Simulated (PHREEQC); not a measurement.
Solution (25 °C): 20 mmol/kgw MgCl2, 100 mmol/kgw NaHCO3 and 22 mmol/kgw MgSO4. Closed to the air; pH follows from the charge balance.

Computed with PHREEQC (ion-association model, wateq4f.dat).

Q: Give the saturation index SI = log(IAP/K) of Halite (NaCl), Epsomite (MgSO4:7H2O), Natron (Na2CO3:10H2O), Mirabilite (Na2SO4:10H2O), Nahcolite (NaHCO3), Magnesite (MgCO3), Brucite (Mg(OH)2), before anything precipitates. Which could form?

A: Halite -4.27; Epsomite -2.36; Natron -4.75; Mirabilite -3.62; Nahcolite -1.80; Magnesite +2.21; Brucite -3.36. Supersaturated: Magnesite. (pH 7.78.)
